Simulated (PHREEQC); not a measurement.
Part of a PHREEQC output (ion-association model, wateq4f.dat) (species under 1e-09 mol/kgw left out):

```
Initial solution 1.

-----------------------------Solution composition------------------------------

	Elements           Molality       Moles

	K                 4.880e-01   4.880e-01
	P                 2.580e-01   2.580e-01

----------------------------Description of solution----------------------------

                                       pH  =   7.533      Charge balance
                                       pe  =   4.000
                        Activity of water  =   0.988
                 Ionic strength (mol/kgw)  =   6.537e-01
                       Mass of water (kg)  =   1.000e+00
                 Total alkalinity (eq/kg)  =   2.300e-01
                       Temperature (°C)  =  20.00
                  Electrical balance (eq)  =   5.960e-11
 Percent error, 100*(Cat-|An|)/(Cat+|An|)  =   0.00
                               Iterations  =   8
                                  Total H  = 1.112984e+02
                                  Total O  = 5.653822e+01

----------------------------Distribution of species----------------------------

                                               Log       Log       Log    mole V
   Species          Molality    Activity  Molality  Activity     Gamma  cm³/mol

   OH-             3.728e-07   2.287e-07    -6.429    -6.641    -0.212     (0)
   H+              3.873e-08   2.933e-08    -7.412    -7.533    -0.121      0.00
   H2O             5.551e+01   9.879e-01     1.744    -0.005     0.000     18.05
K             4.880e-01
   K+              4.558e-01   2.861e-01    -0.341    -0.544    -0.202     (0)
   KHPO4-          3.216e-02   2.183e-02    -1.493    -1.661    -0.168     (0)
P             2.580e-01
   HPO4-2          1.978e-01   3.914e-02    -0.704    -1.407    -0.704     (0)
   KHPO4-          3.216e-02   2.183e-02    -1.493    -1.661    -0.168     (0)
   H2PO4-          2.802e-02   1.902e-02    -1.553    -1.721    -0.168     (0)
   PO4-3           2.081e-05   5.436e-07    -4.682    -6.265    -1.583     (0)
   H3PO4           6.650e-08   7.730e-08    -7.177    -7.112     0.065     (0)

------------------------------Saturation indices-------------------------------

  Phase               SI** log IAP   log K(293 K,   1 atm)

  H2(g)           -23.07    -26.19   -3.13  H2
  H2O(g)           -1.65     -0.01    1.64  H2O
  O2(g)           -38.79    -41.64   -2.85  O2

**For a gas, SI = log10(fugacity). Fugacity = pressure * phi / 1 atm.
  For ideal gases, phi = 1.
```

### Question
What share of the P does its main species hold, and what mean charge does dissolved P carry?

### Answer
HPO4-2 holds 77 % of the P; over all its species the charge per P is -1.77.

No solid was allowed to form. Complexes and solids missing from the database can't appear. H3PO4, which wateq4f.dat lacks, is added to it with the constant of phreeqc.dat. Rows of some solids may be left out of the saturation table. The pe isn't typed and stays at its default of 4, so the indices of metals, sulfur and redox gases mean little.
